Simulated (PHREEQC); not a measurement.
Part of a PHREEQC output (ion-association model, wateq4f.dat) (species under 1e-09 mol/kgw left out):

```
Initial solution 1.

-----------------------------Solution composition------------------------------

	Elements           Molality       Moles

	Cl                7.890e-02   7.890e-02
	Na                4.900e-03   4.900e-03
	Ni                1.400e-02   1.400e-02
	S(6)              1.400e-02   1.400e-02
	Zn                3.700e-02   3.700e-02

----------------------------Description of solution----------------------------

                                       pH  =   4.860      Charge balance
                                       pe  =   4.000
                        Activity of water  =   0.998
                 Ionic strength (mol/kgw)  =   1.183e-01
                       Mass of water (kg)  =   1.000e+00
                 Total alkalinity (eq/kg)  =   1.657e-16
                       Temperature (°C)  =  85.00
                  Electrical balance (eq)  =   6.381e-14
 Percent error, 100*(Cat-|An|)/(Cat+|An|)  =   0.00
                               Iterations  =   8
                                  Total H  = 1.110125e+02
                                  Total O  = 5.556225e+01

----------------------------Distribution of species----------------------------

                                               Log       Log       Log    mole V
   Species          Molality    Activity  Molality  Activity     Gamma  cm³/mol

   H+              1.726e-05   1.380e-05    -4.763    -4.860    -0.097      0.00
   OH-             3.028e-08   2.188e-08    -7.519    -7.660    -0.141     (0)
   H2O             5.551e+01   9.978e-01     1.744    -0.001     0.000     18.60
Cl            7.890e-02
   Cl-             6.601e-02   4.788e-02    -1.180    -1.320    -0.139     (0)
   ZnCl+           1.106e-02   8.095e-03    -1.956    -2.092    -0.136     (0)
   NiCl+           5.620e-04   4.191e-04    -3.250    -3.378    -0.127     (0)
   ZnCl2           4.828e-04   4.961e-04    -3.316    -3.304     0.012     (0)
   NiCl2           7.090e-05   7.286e-05    -4.149    -4.138     0.012     (0)
   ZnCl3-          4.915e-05   3.597e-05    -4.308    -4.444    -0.136     (0)
   ZnCl4-2         4.077e-06   1.283e-06    -5.390    -5.892    -0.502     (0)
   ZnOHCl          7.742e-07   7.956e-07    -6.111    -6.099     0.012     (0)
Na            4.900e-03
   Na+             4.832e-03   3.610e-03    -2.316    -2.443    -0.127     (0)
   NaSO4-          6.795e-05   5.132e-05    -4.168    -4.290    -0.122     (0)
Ni            1.400e-02
   Ni+2            1.127e-02   3.484e-03    -1.948    -2.458    -0.510     (0)
   NiSO4           2.100e-03   2.158e-03    -2.678    -2.666     0.012     (0)
   NiCl+           5.620e-04   4.191e-04    -3.250    -3.378    -0.127     (0)
   NiCl2           7.090e-05   7.286e-05    -4.149    -4.138     0.012     (0)
   NiOH+           1.562e-06   1.165e-06    -5.806    -5.934    -0.127     (0)
   Ni(SO4)2-2      5.038e-07   1.558e-07    -6.298    -6.807    -0.510     (0)
S(6)          1.400e-02
   SO4-2           6.641e-03   2.067e-03    -2.178    -2.685    -0.507     (0)
   ZnSO4           4.807e-03   4.940e-03    -2.318    -2.306     0.012     (0)
   NiSO4           2.100e-03   2.158e-03    -2.678    -2.666     0.012     (0)
   Zn(SO4)2-2      1.827e-04   5.649e-05    -3.738    -4.248    -0.510     (0)
   NaSO4-          6.795e-05   5.132e-05    -4.168    -4.290    -0.122     (0)
   HSO4-           1.772e-05   1.313e-05    -4.751    -4.882    -0.130     (0)
   Ni(SO4)2-2      5.038e-07   1.558e-07    -6.298    -6.807    -0.510     (0)
Zn            3.700e-02
   Zn+2            2.038e-02   6.941e-03    -1.691    -2.159    -0.468     (0)
   ZnCl+           1.106e-02   8.095e-03    -1.956    -2.092    -0.136     (0)
   ZnSO4           4.807e-03   4.940e-03    -2.318    -2.306     0.012     (0)
   ZnCl2           4.828e-04   4.961e-04    -3.316    -3.304     0.012     (0)
   Zn(SO4)2-2      1.827e-04   5.649e-05    -3.738    -4.248    -0.510     (0)
   ZnCl3-          4.915e-05   3.597e-05    -4.308    -4.444    -0.136     (0)
   ZnOH+           3.261e-05   2.432e-05    -4.487    -4.614    -0.127     (0)
   ZnCl4-2         4.077e-06   1.283e-06    -5.390    -5.892    -0.502     (0)
   ZnOHCl          7.742e-07   7.956e-07    -6.111    -6.099     0.012     (0)

------------------------------Saturation indices-------------------------------

  Phase               SI** log IAP   log K(358 K,   1 atm)

  Bianchite        -3.06     -4.85   -1.78  ZnSO4:6H2O
  Bunsenite        -2.25      7.26    9.51  NiO
  Goslarite        -3.30     -4.85   -1.55  ZnSO4:7H2O
  H2(g)           -17.72    -21.09   -3.37  H2
  H2O(g)           -0.22     -0.00    0.22  H2O
  Halite           -5.46     -3.76    1.69  NaCl
  Mirabilite       -8.80     -7.58    1.22  Na2SO4:10H2O
  Morenosite       -3.15     -5.15   -2.00  NiSO4:7H2O
  Ni(OH)2          -7.28      7.26   14.54  Ni(OH)2
  Ni4(OH)6SO4     -15.36     16.64   32.00  Ni4(OH)6SO4
  O2(g)           -30.98    -34.09   -3.11  O2
  Retgersite       -3.24     -5.15   -1.90  NiSO4:6H2O
  Thenardite       -7.32     -7.57   -0.25  Na2SO4
  Zincite(c)       -0.90      7.56    8.46  ZnO
  Zincosite        -5.50     -4.84    0.65  ZnSO4
  Zn(OH)2-a        -4.89      7.56   12.45  Zn(OH)2
  Zn(OH)2-b        -4.19      7.56   11.75  Zn(OH)2
  Zn(OH)2-c        -4.64      7.56   12.20  Zn(OH)2
  Zn(OH)2-e        -3.94      7.56   11.50  Zn(OH)2
  Zn(OH)2-g        -4.15      7.56   11.71  Zn(OH)2
  Zn2(OH)2SO4      -4.78      2.72    7.50  Zn2(OH)2SO4
  Zn2(OH)3Cl       -6.26      8.94   15.20  Zn2(OH)3Cl
  Zn3O(SO4)2      -13.53     -2.13   11.41  ZnO:2ZnSO4
  Zn4(OH)6SO4     -10.56     17.84   28.40  Zn4(OH)6SO4
  Zn5(OH)8Cl2     -13.06     25.44   38.50  Zn5(OH)8Cl2
  ZnCl2            -9.68     -4.80    4.88  ZnCl2
  ZnMetal         -31.40    -10.16   21.24  Zn
  ZnO(a)           -3.75      7.56   11.31  ZnO
  ZnSO4:H2O        -2.97     -4.84   -1.88  ZnSO4:H2O

**For a gas, SI = log10(fugacity). Fugacity = pressure * phi / 1 atm.
  For ideal gases, phi = 1.
```

Problem. What share of the Na does its main species hold, and what mean charge does dissolved Na carry?

Solution. Na+ holds 99 % of the Na; over all its species the charge per Na is 0.97.

This is a speciation only: nothing precipitates in the calculation. At this temperature some constants are extrapolated from 25 °C, and those without enthalpy data are left unchanged. Rows of some solids may be left out of the saturation table. The pe isn't typed and stays at its default of 4, so the indices of metals, sulfur and redox gases mean little. Solids whose constants lack an enthalpy keep their 25 °C log K in the table.
